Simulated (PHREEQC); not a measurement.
**Leach liquor: speciation**

Dissolve 0.028 mol HCl, 0.11 mol CuSO4 and 0.0071 mol MnSO4 per kg of water at 25 °C. Closed to the air; pH follows from the charge balance.

All values are PHREEQC results (ion-association model, wateq4f.dat), not measurements.

Give the saturation index SI = log(IAP/K) of Tenorite (CuO), Chalcanthite (CuSO4:5H2O), before anything precipitates. Which could form?

Tenorite -5.27; Chalcanthite -0.98. All of them are undersaturated. (pH 2.04.)

A positive SI says that a solid can form, not how fast.
